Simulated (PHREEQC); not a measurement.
A solution holds 0.0012 mol/kgw K2SO4, 0.0004 mol/kgw BaBr2 and 0.00021 mol/kgw MgBr2, at 25 °C. Closed to the air; pH follows from the charge balance.

Computed with PHREEQC (Pitzer model, pitzer.dat).

Each row changes one thing in this solution. This is a speciation only: nothing precipitates in the calculation.

| case | pH | ionic strength (mol/kgw) | HSO4- (mol/kgw) | SI of Barite (BaSO4) | SI of Epsomite (MgSO4:7H2O) |
|---|---|---|---|---|---|
| as made | 7.01 | 0.00543 | 8.72e-9 | +3.24 | -5.05 |
| diluted 2-fold with water | 7.00 | 0.00271 | 4.73e-9 | +2.72 | -5.57 |
| 0.0011 mol/kgw NaHCO3 added | 8.21 | 0.00654 | 5.32e-10 | +3.21 | -5.08 |
| MgBr2 from 0.00021 to 4.2e-05 mol/kgw | 7.01 | 0.00493 | 8.78e-9 | +3.25 | -5.74 |
| 4.8e-05 mol/kgw H2SO4 added | 4.09 | 0.00556 | 7.49e-6 | +3.25 | -5.04 |

Some of these states are supersaturated (in Barite, for instance).
